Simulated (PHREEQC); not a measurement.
Part of a PHREEQC output (ion-association model, phreeqc.dat) (species under 1e-09 mol/kgw left out):

```
Initial solution 1.

-----------------------------Solution composition------------------------------

	Elements           Molality       Moles

	Cl                1.040e-01   1.040e-01
	K                 6.800e-02   6.800e-02
	Mn(2)             5.200e-02   5.200e-02
	N(5)              6.800e-02   6.800e-02

----------------------------Description of solution----------------------------

                                       pH  =   6.463      Charge balance
                                       pe  =   4.000
    Specific Conductance (µS/cm,  10°C)  = 11307
                        Density (g/cm³)  =   1.00970
                               Volume (L)  =   1.00368
                        Activity of water  =   0.995
                 Ionic strength (mol/kgw)  =   2.115e-01
                       Mass of water (kg)  =   1.000e+00
                 Total alkalinity (eq/kg)  =   3.605e-17
                       Temperature (°C)  =  10.00
                  Electrical balance (eq)  =  -1.735e-13
 Percent error, 100*(Cat-|An|)/(Cat+|An|)  =  -0.00
                               Iterations  =   4
                                  Total H  = 1.110124e+02
                                  Total O  = 5.571022e+01

----------------------------Distribution of species----------------------------

                                               Log       Log       Log    mole V
   Species          Molality    Activity  Molality  Activity     Gamma  cm³/mol

   H+              4.310e-07   3.444e-07    -6.366    -6.463    -0.097      0.00
   OH-             1.201e-08   8.500e-09    -7.920    -8.071    -0.150     -4.43
   H2O             5.551e+01   9.951e-01     1.744    -0.002     0.000     18.02
Cl            1.040e-01
   Cl-             9.789e-02   7.016e-02    -1.009    -1.154    -0.145     17.73
   MnCl+           5.843e-03   4.323e-03    -2.233    -2.364    -0.131     -7.94
   MnCl2           1.261e-04   1.324e-04    -3.899    -3.878     0.021    109.25
   MnCl3-          3.458e-06   2.559e-06    -5.461    -5.592    -0.131     44.62
K             6.800e-02
   K+              6.800e-02   4.848e-02    -1.167    -1.314    -0.147      8.73
Mn(2)         5.200e-02
   Mn+2            4.590e-02   1.513e-02    -1.338    -1.820    -0.482    -17.98
   MnCl+           5.843e-03   4.323e-03    -2.233    -2.364    -0.131     -7.94
   Mn(NO3)2        1.317e-04   1.383e-04    -3.880    -3.859     0.021     46.00
   MnCl2           1.261e-04   1.324e-04    -3.899    -3.878     0.021    109.25
   MnCl3-          3.458e-06   2.559e-06    -5.461    -5.592    -0.131     44.62
   MnOH+           4.190e-07   3.100e-07    -6.378    -6.509    -0.131     (0)
N(5)          6.800e-02
   NO3-            6.774e-02   4.709e-02    -1.169    -1.327    -0.158     28.06
   Mn(NO3)2        1.317e-04   1.383e-04    -3.880    -3.859     0.021     46.00

------------------------------Saturation indices-------------------------------

  Phase               SI** log IAP   log K(283 K,   1 atm)

  H2(g)           -20.95    -24.01   -3.05  H2
  H2O(g)           -1.91     -0.00    1.91  H2O
  Hausmannite     -10.70     54.23   64.94  Mn3O4
  Manganite        -3.78     21.56   25.34  MnOOH
  O2(g)           -46.70    -49.47   -2.77  O2
  Pyrochroite      -4.10     11.10   15.20  Mn(OH)2
  Pyrolusite      -11.88     32.03   43.91  MnO2:H2O
  Sylvite          -3.29     -2.47    0.82  KCl

**For a gas, SI = log10(fugacity). Fugacity = pressure * phi / 1 atm.
  For ideal gases, phi = 1.
```

**Question.** What share of the Cl does its main species hold, and what mean charge does dissolved Cl carry?

**Answer.** Cl- holds 94 % of the Cl; over all its species the charge per Cl is -0.89.

Precipitation was switched off in this run. Complexes and solids missing from the database can't appear. Constants without temperature data keep their 25 °C values here. Rows of some solids may be left out of the saturation table. The pe isn't typed and stays at its default of 4, so the indices of metals, sulfur and redox gases mean little. Solids whose constants lack an enthalpy keep their 25 °C log K in the table.
